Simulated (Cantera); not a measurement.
Feed: 1 mol SiC, 0.0027 mol O2, 1.5 mol N2, at 1275 °C and 450000 Pa.

Equilibrium computed with Cantera from the NASA thermochemical tables; the gas is ideal and each condensed phase is pure. Candidate condensed phases: C, Si, SiC, SiO2, Si2N2O, Si3N4; 34 gas species. Mutual solubility and eutectic melting of coexisting phases are not modelled. Kinetics and transport are ignored.

Base state: N2 1.000, CO 7.35e-5 (mole fractions); condensed: C(graphite) + Si2N2O(s) + Si3N4(s).

Q: What changes in the equilibrium state with this change: 1.1 mol CH4 added?

A: 
| species | before | after |
|---|---|---|
| H2 | 0 | 0.718 |
| N2 | 1.000 | 0.276 |
| CH4 | 0 | 0.00476 |
| HCN | 0 | 0.000654 |
| NH3 | 0 | 7.75e-5 |
| C(graphite), mol | 1.000 | 2.08 |
| Si2N2O(s), mol | 0.00534 | 0.00525 |
| Si3N4(s), mol | 0.330 | 0.330 |
Further candidate phases: C6H6, C7H8, C8H18, H2O.
